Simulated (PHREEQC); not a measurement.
Part of a PHREEQC output (ion-association model, wateq4f.dat) (species under 1e-09 mol/kgw left out):

```
Initial solution 1.

-----------------------------Solution composition------------------------------

	Elements           Molality       Moles

	B                 3.500e-03   3.500e-03
	Br                1.100e-03   1.100e-03
	C(4)              1.267e-05   1.267e-05  Equilibrium with CO2(g)
	Li                1.100e-03   1.100e-03

----------------------------Description of solution----------------------------

                                       pH  =   5.583      Charge balance
                                       pe  =   4.000
                        Activity of water  =   1.000
                 Ionic strength (mol/kgw)  =   1.103e-03
                       Mass of water (kg)  =   1.000e+00
                 Total alkalinity (eq/kg)  =  -2.506e-17
                       Total CO2 (mol/kg)  =   1.267e-05
                       Temperature (°C)  =  25.00
                  Electrical balance (eq)  =   2.394e-17
 Percent error, 100*(Cat-|An|)/(Cat+|An|)  =   0.00
                               Iterations  =   9
                                  Total H  = 1.110229e+02
                                  Total O  = 5.551674e+01

----------------------------Distribution of species----------------------------

                                               Log       Log       Log    mole V
   Species          Molality    Activity  Molality  Activity     Gamma  cm³/mol

   H+              2.707e-06   2.612e-06    -5.568    -5.583    -0.015      0.00
   OH-             3.979e-09   3.832e-09    -8.400    -8.417    -0.016     (0)
   H2O             5.551e+01   9.999e-01     1.744    -0.000     0.000     18.07
B             3.500e-03
   H3BO3           3.499e-03   3.500e-03    -2.456    -2.456     0.000     (0)
   H2BO3-          8.009e-07   7.710e-07    -6.096    -6.113    -0.016     (0)
Br            1.100e-03
   Br-             1.100e-03   1.060e-03    -2.959    -2.975    -0.016     (0)
C(4)          1.267e-05
   CO2             1.076e-05   1.077e-05    -4.968    -4.968     0.000     (0)
   HCO3-           1.902e-06   1.833e-06    -5.721    -5.737    -0.016     (0)
Li            1.100e-03
   Li+             1.100e-03   1.060e-03    -2.959    -2.975    -0.016     (0)

------------------------------Saturation indices-------------------------------

  Phase               SI** log IAP   log K(298 K,   1 atm)

  CO2(g)           -3.50     -4.97   -1.47  CO2
  H2(g)           -19.17    -22.32   -3.15  H2
  H2O(g)           -1.51     -0.00    1.51  H2O
  O2(g)           -44.86    -47.75   -2.89  O2

**For a gas, SI = log10(fugacity). Fugacity = pressure * phi / 1 atm.
  For ideal gases, phi = 1.
```

Problem. What share of the C does its main species hold, and what mean charge does dissolved C carry?

Solution. CO2 holds 85 % of the C; over all its species the charge per C is -0.15.

No solid was allowed to form. Complexes and solids missing from the database can't appear. Rows of some solids may be left out of the saturation table. The pe isn't typed and stays at its default of 4, so the indices of metals, sulfur and redox gases mean little.
